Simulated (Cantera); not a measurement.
Input: 1 mol TEOS, 4.9 mol O2, 14 mol N2, 0.82 mol NO.

Method: chemical equilibrium by Gibbs-energy minimisation in Cantera with the NASA 1993 tables (ideal gas, pure condensed phases). Candidate condensed phases: C, C6H6, C7H8, C8H18, H2O, Si, SiC, SiO2, Si2N2O, Si3N4; 151 gas species. The feed counts by its element totals alone. The tables hold silica as quartz up to 1696 K and as liquid above; real silica turns to tridymite and cristobalite and melts near 1996 K. Equilibrium is a limit: real reactors are often held back by kinetics, nucleation or transport.

Problem. What condenses at these points (T in °C, P in Pa): (725, 100000); (975, 59); (625, 100000); (875, 2400); (875, 5)?

Solution. 
```tsv
T (°C)	P in Pa	condensed phases	Si condensed (%)
725	100000	SiO2	100.0
975	59	SiO2	100.0
625	100000	C + SiO2	100.0
875	2400	SiO2	100.0
875	5	SiO2	100.0
```
